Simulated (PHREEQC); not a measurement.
PHREEQC input (ion-association model, wateq4f.dat):

```
SOLUTION 1
  temp 80
  units mmol/kgw
  pH 7 charge
  S(6) 1.5
  Fe(2) 1.5
  As(5) 0.33
  Cl 33
  C(4) 1 CO2(g) -1
END
```

Output (species under 1e-10 mol/kgw left out):

```
Initial solution 1.

-----------------------------Solution composition------------------------------

	Elements           Molality       Moles

	As(5)             3.300e-04   3.300e-04
	C(4)              1.252e-03   1.252e-03  Equilibrium with CO2(g)
	Cl                3.300e-02   3.300e-02
	Fe(2)             1.500e-03   1.500e-03
	S(6)              1.500e-03   1.500e-03

----------------------------Description of solution----------------------------

                                       pH  =   1.567      Charge balance
                                       pe  =   4.000
                        Activity of water  =   0.999
                 Ionic strength (mol/kgw)  =   3.631e-02
                       Mass of water (kg)  =   1.000e+00
                 Total alkalinity (eq/kg)  =  -3.333e-02
                       Total CO2 (mol/kg)  =   1.252e-03
                       Temperature (°C)  =  80.00
                  Electrical balance (eq)  =  -1.211e-14
 Percent error, 100*(Cat-|An|)/(Cat+|An|)  =  -0.00
                               Iterations  =  10
                                  Total H  = 1.110464e+02
                                  Total O  = 5.551604e+01

----------------------------Distribution of species----------------------------

                                               Log       Log       Log    mole V
   Species          Molality    Activity  Molality  Activity     Gamma  cm³/mol

   H+              3.177e-02   2.711e-02    -1.498    -1.567    -0.069      0.00
   H2O             5.551e+01   9.988e-01     1.744    -0.001     0.000     18.54
As(5)         3.300e-04
   H3AsO4          2.881e-04   2.905e-04    -3.540    -3.537     0.004     (0)
   H2AsO4-         4.192e-05   3.445e-05    -4.378    -4.463    -0.085     (0)
   HAsO4-2         2.358e-10   1.076e-10    -9.627    -9.968    -0.341     (0)
C(4)          1.252e-03
   CO2             1.252e-03   1.263e-03    -2.902    -2.899     0.004     (0)
   HCO3-           2.571e-08   2.135e-08    -7.590    -7.671    -0.081     (0)
   FeHCO3+         1.804e-09   1.483e-09    -8.744    -8.829    -0.085     (0)
Cl            3.300e-02
   Cl-             3.297e-02   2.691e-02    -1.482    -1.570    -0.088     (0)
   FeCl+           3.117e-05   2.579e-05    -4.506    -4.589    -0.082     (0)
Fe(2)         1.500e-03
   Fe+2            1.431e-03   6.945e-04    -2.844    -3.158    -0.314     (0)
   FeCl+           3.117e-05   2.579e-05    -4.506    -4.589    -0.082     (0)
   FeSO4           2.742e-05   2.765e-05    -4.562    -4.558     0.004     (0)
   FeHSO4+         1.051e-05   8.641e-06    -4.978    -5.063    -0.085     (0)
   FeHCO3+         1.804e-09   1.483e-09    -8.744    -8.829    -0.085     (0)
   FeOH+           3.141e-10   2.599e-10    -9.503    -9.585    -0.082     (0)
S(6)          1.500e-03
   HSO4-           1.257e-03   1.035e-03    -2.901    -2.985    -0.084     (0)
   SO4-2           2.052e-04   9.581e-05    -3.688    -4.019    -0.331     (0)
   FeSO4           2.742e-05   2.765e-05    -4.562    -4.558     0.004     (0)
   FeHSO4+         1.051e-05   8.641e-06    -4.978    -5.063    -0.085     (0)

------------------------------Saturation indices-------------------------------

  Phase               SI** log IAP   log K(353 K,   1 atm)

  As2O5(cr)       -14.44     -7.07    7.37  As2O5
  CO2(g)           -1.00     -2.90   -1.90  CO2
  H2(g)           -11.13    -14.48   -3.35  H2
  H2O(g)           -0.31     -0.00    0.31  H2O
  Melanterite      -5.44     -7.18   -1.74  FeSO4:7H2O
  O2(g)           -45.32    -48.43   -3.11  O2
  Siderite         -8.21    -19.39  -11.17  FeCO3
  Siderite(d)(3)   -8.94    -19.39  -10.45  FeCO3

**For a gas, SI = log10(fugacity). Fugacity = pressure * phi / 1 atm.
  For ideal gases, phi = 1.
```

This is a speciation only: nothing precipitates in the calculation. Away from 25 °C the constants follow the database's enthalpies or fits; those with neither stay at their 25 °C values. Rows of some solids may be left out of the saturation table. The pe isn't typed and stays at its default of 4, so the indices of metals, sulfur and redox gases mean little. Solids whose constants lack an enthalpy keep their 25 °C log K in the table.
